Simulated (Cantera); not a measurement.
An adiabatic, constant-volume homogeneous reactor starts with CH4 : C2H6 : O2 : N2 = 1 : 0.031 : 1.92 : 7.21 (molar parts), equivalence ratio 1.1, at 1075 K and 405 Torr. Integrator tolerance rtol = 1e-08.

Computed with Cantera and GRI-Mech 3.0 (53 species, 325 reactions).

Question: What does this change do: initial temperature 1075 to 1750 K?

Answer: 
| quantity | before | after |
|---|---|---|
| time of steepest temperature rise | 0.192 s | 0.115 ms |
| temperature at 0.400 s | 2766 K | 2921 K |
| equilibrium temperature | 2766 K | 2921 K |
| x(CH4) at 0.400 s | <1e-12 (gas-phase equilibrium <1e-12) | <1e-12 (gas-phase equilibrium <1e-12) |
| x(C2H6) at 0.400 s | <1e-12 (gas-phase equilibrium <1e-12) | <1e-12 (gas-phase equilibrium <1e-12) |
| x(O2) at 0.400 s | 0.0114 (gas-phase equilibrium 0.0114) | 0.0182 (gas-phase equilibrium 0.0182) |
| x(CH2O) at 0.400 s | 6.95e-10 (gas-phase equilibrium 6.95e-10) | 8.32e-10 (gas-phase equilibrium 8.32e-10) |
| x(H2O) at 0.400 s | 0.159 (gas-phase equilibrium 0.159) | 0.131 (gas-phase equilibrium 0.131) |
| x(H2O2) at 0.400 s | 2.43e-7 (gas-phase equilibrium 2.43e-7) | 2.67e-7 (gas-phase equilibrium 2.67e-7) |
| x(HO2) at 0.400 s | 4.17e-6 (gas-phase equilibrium 4.17e-6) | 6.62e-6 (gas-phase equilibrium 6.62e-6) |

Question: What does this change do: pressure from 405 Torr to 3750 Torr?

Answer: 
```tsv
quantity	before	after
time of steepest temperature rise	0.192 s	21.5 ms
temperature at 0.400 s	2766 K	2931 K
equilibrium temperature	2766 K	2931 K
x(CH4) at 0.400 s	<1e-12 (gas-phase equilibrium <1e-12)	<1e-12 (gas-phase equilibrium <1e-12)
x(C2H6) at 0.400 s	<1e-12 (gas-phase equilibrium <1e-12)	<1e-12 (gas-phase equilibrium <1e-12)
x(O2) at 0.400 s	0.0114 (gas-phase equilibrium 0.0114)	0.00717 (gas-phase equilibrium 0.00717)
x(CH2O) at 0.400 s	6.95e-10 (gas-phase equilibrium 6.95e-10)	4.87e-9 (gas-phase equilibrium 4.87e-9)
x(H2O) at 0.400 s	0.159 (gas-phase equilibrium 0.159)	0.170 (gas-phase equilibrium 0.170)
x(H2O2) at 0.400 s	2.43e-7 (gas-phase equilibrium 2.43e-7)	8.44e-7 (gas-phase equilibrium 8.44e-7)
x(HO2) at 0.400 s	4.17e-6 (gas-phase equilibrium 4.17e-6)	7.48e-6 (gas-phase equilibrium 7.48e-6)
```
